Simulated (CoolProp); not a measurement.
A simple Rankine cycle with R1234ze(E): condensing at 298.15 K, boiler at 2.87 MPa, turbine inlet 375.4 K, turbine efficiency 0.65, pump efficiency 0.7, no recuperator. Each further row changes one setting.

The numbers come from the reference Helmholtz-energy equation of state, Thol 2016 in CoolProp.

| case | thermal efficiency (%) | net work (kJ/kg) | heat in (kJ/kg) | turbine exit temperature (K) | volume ratio over the turbine |
|---|---|---|---|---|---|
| as stated | … | 18.0 | 201 | 315.1 | 7.49 |
| turbine inlet 395.4 K | 9.3 | … | 233 | … | 6.63 |
| condensing temperature 290.15 K | 9.9 | … | 212 | 309.7 | 9.65 |
| boiler pressure 2.01 MPa | 7.9 | 17.5 | 222 | … | 4.43 |
| turbine efficiency 0.55 | 7.4 | 14.8 | 201 | 318.4 | 7.60 |

### Question
Some entries are withheld; supply them.

### Answer

- as stated, thermal efficiency (%): 9.0
- turbine inlet 395.4 K, net work (kJ/kg): 21.7
- turbine inlet 395.4 K, turbine exit temperature (K): 343.3
- condensing temperature 290.15 K, net work (kJ/kg): 21.1
- boiler pressure 2.01 MPa, turbine exit temperature (K): 336.4
